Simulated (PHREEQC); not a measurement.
Synthetic water in mg/L, 25 °C, pH 6.14, pe 1.3:

```csv
constituent,mg/L
Na,0.0463
K,0.319
Ca,0.162
Mg,0.381
Cl,0.867
S(6) as SO4,0.25
Alkalinity as HCO3,1.26
Zn,0.076
F,0.000304
Ba,0.00749
Li,0.00255
```

Valence states are taken as typed.

The numbers come from PHREEQC with the ion-association model, wateq4f.dat.

```tsv
quantity	before	after
CO2 (mol/kgw)	3.44e-5	7.11e-5
ZnOH+ (mol/kgw)	1.70e-9	8.52e-10
CO3-2 (mol/kgw)	1.42e-9	7.39e-10
HSO4- (mol/kgw)	1.77e-10	3.53e-10
MgOH+ (mol/kgw)	7.62e-11	3.82e-11
HF (mol/kgw)	1.72e-11	3.42e-11
SI of Barite (BaSO4)	-2.92	-2.92
SI of Zincite(c) (ZnO)	-4.81	-5.41
```

Question: What was changed between the two runs?
A. Ba from 0.00749 to 0.00375 mg/L
B. temperature from 25 to 70 °C at the same typed pH
C. pH from 6.14 to 5.84 at the same alkalinity

Answer: C, pH from 6.14 to 5.84 at the same alkalinity

Precipitation was switched off in this run.
